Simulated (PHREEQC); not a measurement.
Solution (25 °C): 0.0039 mol/kgw NH4HS, 0.15 mol/kgw NaCl and 0.0054 mol/kgw NaAsO2. Closed to the air; pH follows from the charge balance.

Equilibrium calculation in PHREEQC: ion-association model, wateq4f.dat.

This is a speciation only: nothing precipitates in the calculation.

Task: Estimate the pH.

Result: pH 10.24.

Task: In which forms is S present?

Result: AsS(OH)(HS)- 89 %, HS- 11 % of the S.

The polysulfide entries of wateq4f.dat were taken out for this run.
